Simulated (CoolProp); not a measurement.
A single-stage vapour-compression cycle with 1-butene: evaporating at 242.15 K (dew point), condensing at 296.15 K (bubble point), superheat 2 K, subcooling 0 K, compressor efficiency 0.65, no pressure losses. Each further row changes one setting.

The numbers come from the reference Helmholtz-energy equation of state, Lemmon 2005 in CoolProp. It is a short technical equation, of lower accuracy than the large ones.

```csv
case,cooling COP,pressure ratio,discharge temperature (K),refrigerating effect (kJ/kg),volumetric capacity (kJ/m³)
as stated,2.38,8.10,333.3,299,291
evaporating temperature 247.15 K,2.73,6.38,328.7,306,371
condensing temperature 291.15 K,…,…,…,311,303
subcooling 5 K,2.47,8.10,333.3,311,303
superheat 12 K,2.39,8.10,344.1,313,…
compressor efficiency 0.55,…,8.10,346.3,299,291
```

Problem. What belongs in the gaps?

Solution. 
- condensing temperature 291.15 K, cooling COP: 2.69
- condensing temperature 291.15 K, pressure ratio: 6.92
- condensing temperature 291.15 K, discharge temperature (K): 326.5
- superheat 12 K, volumetric capacity (kJ/m³): 292
- compressor efficiency 0.55, cooling COP: 2.01
